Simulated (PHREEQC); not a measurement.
Part of a PHREEQC output (ion-association model, phreeqc.dat) (species under 1e-09 mol/kgw left out):

```
Initial solution 1.

-----------------------------Solution composition------------------------------

	Elements           Molality       Moles

	F                 7.700e-02   7.700e-02
	Na                6.600e-02   6.600e-02
	S(6)              1.600e-04   1.600e-04

----------------------------Description of solution----------------------------

                                       pH  =   3.868      Charge balance
                                       pe  =   4.000
    Specific Conductance (µS/cm,  20°C)  = 5121
                        Density (g/cm³)  =   1.00120
                               Volume (L)  =   1.00180
                        Activity of water  =   0.998
                 Ionic strength (mol/kgw)  =   6.481e-02
                       Mass of water (kg)  =   1.000e+00
                 Total alkalinity (eq/kg)  =  -1.132e-02
                       Temperature (°C)  =  20.00
                  Electrical balance (eq)  =  -4.696e-12
 Percent error, 100*(Cat-|An|)/(Cat+|An|)  =  -0.00
                               Iterations  =   8
                                  Total H  = 1.110238e+02
                                  Total O  = 5.550686e+01

----------------------------Distribution of species----------------------------

                                               Log       Log       Log    mole V
   Species          Molality    Activity  Molality  Activity     Gamma  cm³/mol

   H+              1.607e-04   1.357e-04    -3.794    -3.868    -0.074      0.00
   H2O             5.551e+01   9.976e-01     1.744    -0.001     0.000     18.05
F             7.700e-02
   F-              6.229e-02   4.952e-02    -1.206    -1.305    -0.100     -1.19
   HF              9.079e-03   9.216e-03    -2.042    -2.035     0.006     12.26
   HF2-            2.079e-03   1.679e-03    -2.682    -2.775    -0.093     22.01
   NaF             1.470e-03   1.492e-03    -2.833    -2.826     0.006      7.06
Na            6.600e-02
   Na+             6.451e-02   5.235e-02    -1.190    -1.281    -0.091     -1.45
   NaF             1.470e-03   1.492e-03    -2.833    -2.826     0.006      7.06
   NaSO4-          1.882e-05   1.534e-05    -4.725    -4.814    -0.089     15.83
S(6)          1.600e-04
   SO4-2           1.403e-04   6.040e-05    -3.853    -4.219    -0.366     14.60
   NaSO4-          1.882e-05   1.534e-05    -4.725    -4.814    -0.089     15.83
   HSO4-           8.863e-07   7.158e-07    -6.052    -6.145    -0.093     40.10

------------------------------Saturation indices-------------------------------

  Phase               SI** log IAP   log K(293 K,   1 atm)

  H2(g)           -15.78    -18.86   -3.09  H2
  H2O(g)           -1.63     -0.00    1.63  H2O
  O2(g)           -53.44    -56.30   -2.85  O2

**For a gas, SI = log10(fugacity). Fugacity = pressure * phi / 1 atm.
  For ideal gases, phi = 1.
```

**Question.** What share of the Na does its main species hold, and what mean charge does dissolved Na carry?

**Answer.** Na+ holds 98 % of the Na; over all its species the charge per Na is 0.98.

Precipitation was switched off in this run. Rows of some solids may be left out of the saturation table. The pe isn't typed and stays at its default of 4, so the indices of metals, sulfur and redox gases mean little.
